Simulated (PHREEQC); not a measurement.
PHREEQC input (ion-association model, phreeqc.dat):

```
SOLUTION 1
  temp 25
  units mol/kgw
  pH 7 charge
  P 0.2
  K 0.2
  Si 2.8e-06
END
```

Output (species under 1e-10 mol/kgw left out):

```
Initial solution 1.

-----------------------------Solution composition------------------------------

	Elements           Molality       Moles

	K                 2.000e-01   2.000e-01
	P                 2.000e-01   2.000e-01
	Si                2.800e-06   2.800e-06

----------------------------Description of solution----------------------------

                                       pH  =   4.404      Charge balance
                                       pe  =   4.000
    Specific Conductance (µS/cm,  25°C)  = 16628
                        Density (g/cm³)  =   1.01545
                               Volume (L)  =   1.01159
                        Activity of water  =   0.993
                 Ionic strength (mol/kgw)  =   2.007e-01
                       Mass of water (kg)  =   1.000e+00
                 Total alkalinity (eq/kg)  =   5.356e-16
                       Temperature (°C)  =  25.00
                  Electrical balance (eq)  =  -4.098e-15
 Percent error, 100*(Cat-|An|)/(Cat+|An|)  =  -0.00
                               Iterations  =  10
                                  Total H  = 1.114124e+02
                                  Total O  = 5.630623e+01

----------------------------Distribution of species----------------------------

                                               Log       Log       Log    mole V
   Species          Molality    Activity  Molality  Activity     Gamma  cm³/mol

   H+              4.945e-05   3.944e-05    -4.306    -4.404    -0.098      0.00
   OH-             3.608e-10   2.549e-10    -9.443    -9.594    -0.151     -3.50
   H2O             5.551e+01   9.932e-01     1.744    -0.003     0.000     18.07
K             2.000e-01
   K+              1.999e-01   1.422e-01    -0.699    -0.847    -0.148      9.34
   KHPO4-          8.659e-05   6.459e-05    -4.063    -4.190    -0.127     38.73
P             2.000e-01
   H2PO4-          1.983e-01   1.479e-01    -0.703    -0.830    -0.127     33.83
   H3PO4           8.200e-04   8.588e-04    -3.086    -3.066     0.020     47.41
   HPO4-2          7.829e-04   2.329e-04    -3.106    -3.633    -0.527      8.28
   KHPO4-          8.659e-05   6.459e-05    -4.063    -4.190    -0.127     38.73
Si            2.800e-06
   H4SiO4          2.800e-06   2.932e-06    -5.553    -5.533     0.020     52.08

------------------------------Saturation indices-------------------------------

  Phase               SI** log IAP   log K(298 K,   1 atm)

  Chalcedony       -1.98     -5.53   -3.55  SiO2
  H2(g)           -16.86    -19.96   -3.10  H2
  H2O(g)           -1.51     -0.00    1.50  H2O
  O2(g)           -49.58    -52.47   -2.89  O2
  Quartz           -1.55     -5.53   -3.98  SiO2
  SiO2(a)          -2.82     -5.53   -2.71  SiO2

**For a gas, SI = log10(fugacity). Fugacity = pressure * phi / 1 atm.
  For ideal gases, phi = 1.
```

This is a speciation only: nothing precipitates in the calculation. Complexes and solids missing from the database can't appear. Rows of some solids may be left out of the saturation table. The pe isn't typed and stays at its default of 4, so the indices of metals, sulfur and redox gases mean little.
